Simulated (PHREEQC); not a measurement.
PHREEQC input (ion-association model, phreeqc.dat):

```
SOLUTION 1
  temp 80
  units mol/kgw
  pH 7 charge
  F 0.0158
  N(-3) 0.013
END
```

Output (species under 1e-08 mol/kgw left out):

```
Initial solution 1.

-----------------------------Solution composition------------------------------

	Elements           Molality       Moles

	F                 1.580e-02   1.580e-02
	N(-3)             1.300e-02   1.300e-02

----------------------------Description of solution----------------------------

                                       pH  =   4.284      Charge balance
                                       pe  =   4.000
    Specific Conductance (µS/cm,  80°C)  = 3898
                        Density (g/cm³)  =   0.97208
                               Volume (L)  =   1.02927
                        Activity of water  =   1.000
                 Ionic strength (mol/kgw)  =   1.305e-02
                       Mass of water (kg)  =   1.000e+00
                 Total alkalinity (eq/kg)  =  -2.800e-03
                       Temperature (°C)  =  80.00
                  Electrical balance (eq)  =  -2.704e-16
 Percent error, 100*(Cat-|An|)/(Cat+|An|)  =  -0.00
                               Iterations  =   7
                                  Total H  = 1.110672e+02
                                  Total O  = 5.550622e+01

----------------------------Distribution of species----------------------------

                                               Log       Log       Log    mole V
   Species          Molality    Activity  Molality  Activity     Gamma  cm³/mol

   H+              5.808e-05   5.195e-05    -4.236    -4.284    -0.048      0.00
   H2O             5.551e+01   9.995e-01     1.744    -0.000     0.000     18.54
F             1.580e-02
   F-              1.291e-02   1.131e-02    -1.889    -1.947    -0.057     -2.55
   HF              2.601e-03   2.609e-03    -2.585    -2.584     0.001     13.90
   HF2-            1.440e-04   1.265e-04    -3.842    -3.898    -0.056     22.39
N(-3)         1.300e-02
   NH4+            1.300e-02   1.133e-02    -1.886    -1.946    -0.060     18.00
   NH3             3.214e-06   3.224e-06    -5.493    -5.492     0.001     24.35

------------------------------Saturation indices-------------------------------

  Phase               SI** log IAP   log K(353 K,   1 atm)

  H2(g)           -16.79    -19.92   -3.13  H2
  H2O(g)           -0.33     -0.00    0.33  H2O
  NH3(g)           -6.35     -5.49    0.86  NH3
  O2(g)           -34.45    -37.56   -3.11  O2

**For a gas, SI = log10(fugacity). Fugacity = pressure * phi / 1 atm.
  For ideal gases, phi = 1.
```

This is a speciation only: nothing precipitates in the calculation. Away from 25 °C the constants follow the database's enthalpies or fits; those with neither stay at their 25 °C values. Rows of some solids may be left out of the saturation table. The pe isn't typed and stays at its default of 4, so the indices of metals, sulfur and redox gases mean little. Solids whose constants lack an enthalpy keep their 25 °C log K in the table.
